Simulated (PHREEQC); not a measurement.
Part of a PHREEQC output (ion-association model, phreeqc.dat) (species under 1e-09 mol/kgw left out):

```
Initial solution 1.

-----------------------------Solution composition------------------------------

	Elements           Molality       Moles

	F                 3.544e-01   3.544e-01
	Na                3.500e-04   3.500e-04
	Si                1.400e-02   1.400e-02

----------------------------Description of solution----------------------------

                                       pH  =   1.463      Charge balance
                                       pe  =   4.000
    Specific Conductance (µS/cm,  20°C)  = 11202
                        Density (g/cm³)  =   1.00181
                               Volume (L)  =   1.00561
                        Activity of water  =   0.995
                 Ionic strength (mol/kgw)  =   5.484e-02
                       Mass of water (kg)  =   1.000e+00
                 Total alkalinity (eq/kg)  =  -3.540e-01
                       Temperature (°C)  =  20.00
                  Electrical balance (eq)  =  -1.544e-11
 Percent error, 100*(Cat-|An|)/(Cat+|An|)  =  -0.00
                               Iterations  =  11
                                  Total H  = 1.113104e+02
                                  Total O  = 5.550622e+01

----------------------------Distribution of species----------------------------

                                               Log       Log       Log    mole V
   Species          Molality    Activity  Molality  Activity     Gamma  cm³/mol

   H+              4.049e-02   3.446e-02    -1.393    -1.463    -0.070      0.00
   H2O             5.551e+01   9.946e-01     1.744    -0.002     0.000     18.05
F             3.544e-01
   HF              2.513e-01   2.545e-01    -0.600    -0.594     0.005     12.26
   SiF6-2          1.400e-02   6.364e-03    -1.854    -2.196    -0.342     42.96
   F-              6.675e-03   5.383e-03    -2.176    -2.269    -0.093     -1.20
   HF2-            6.169e-03   5.042e-03    -2.210    -2.297    -0.088     21.99
   NaF             8.767e-07   8.879e-07    -6.057    -6.052     0.005      7.06
Na            3.500e-04
   Na+             3.491e-04   2.866e-04    -3.457    -3.543    -0.086     -1.47
   NaF             8.767e-07   8.879e-07    -6.057    -6.052     0.005      7.06
Si            1.400e-02
   SiF6-2          1.400e-02   6.364e-03    -1.854    -2.196    -0.342     42.96

------------------------------Saturation indices-------------------------------

  Phase               SI** log IAP   log K(293 K,   1 atm)

  Chalcedony       -9.51    -13.12   -3.61  SiO2
  H2(g)           -10.97    -14.05   -3.09  H2
  H2O(g)           -1.64     -0.00    1.63  H2O
  O2(g)           -63.06    -65.92   -2.85  O2
  Quartz           -9.06    -13.12   -4.06  SiO2
  SiO2(a)         -10.37    -13.12   -2.75  SiO2

**For a gas, SI = log10(fugacity). Fugacity = pressure * phi / 1 atm.
  For ideal gases, phi = 1.
```

What share of the F does its main species hold, and what mean charge does dissolved F carry?

HF holds 71 % of the F; over all its species the charge per F is -0.12.

This is a speciation only: nothing precipitates in the calculation. Species that the database lacks are ignored. SiF6-2 is the database's only silicon fluoride. Rows of some solids may be left out of the saturation table. The pe isn't typed and stays at its default of 4, so the indices of metals, sulfur and redox gases mean little. The printed conductance leaves out ions that have no diffusion coefficient in the database.
